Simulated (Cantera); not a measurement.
## Equilibrium for silicon carbide growth: SiH2Cl2 + C2H2 + H2

Input: 1 mol SiH2Cl2, 0.0066 mol C2H2, a varied amount of H2, equilibrated at 0.120 bar.

These are equilibrium values from Cantera (NASA tables, ideal gas, pure condensed phases), not measurements of a reactor. Candidate condensed phases: C, C6H6, C7H8, C8H18, Si, SiC; 109 gas species. Mutual solubility and eutectic melting of coexisting phases are not modelled. The tables' values for SiCl3 are old estimates. The numbers say what is thermodynamically allowed, not how fast it happens.

Stable condensed phases:

```
T in K \ n(H2) in mol
         7.6  21  34  48  61  75  88 100 110 130 140
   2225    A   A   A   B   B   B   B   B   B   B   B
   2125    A   A   A   A   A   A   A   A   A   A   B
   2025    A   A   A   A   A   A   A   A   A   A   A
   1925    A   A   A   A   A   A   A   A   A   A   A
   1825    A   A   A   A   A   A   A   A   A   A   A
   1725    A   A   A   A   A   A   A   A   A   A   A
   1625    A   A   A   A   A   A   A   A   A   A   A
   1525    A   A   A   A   A   A   A   A   A   A   A
   1425    A   A   A   A   A   A   A   A   A   A   A
   1325    A   A   A   A   A   A   A   A   A   A   A
   1225    A   A   A   A   A   A   A   A   A   A   A
   1125    A   A   A   A   A   A   A   A   A   A   A
   1025    A   A   A   A   A   A   A   A   A   A   A
    925    A   A   A   A   A   A   A   A   A   A   A
```

A: Si + SiC; B: Si.
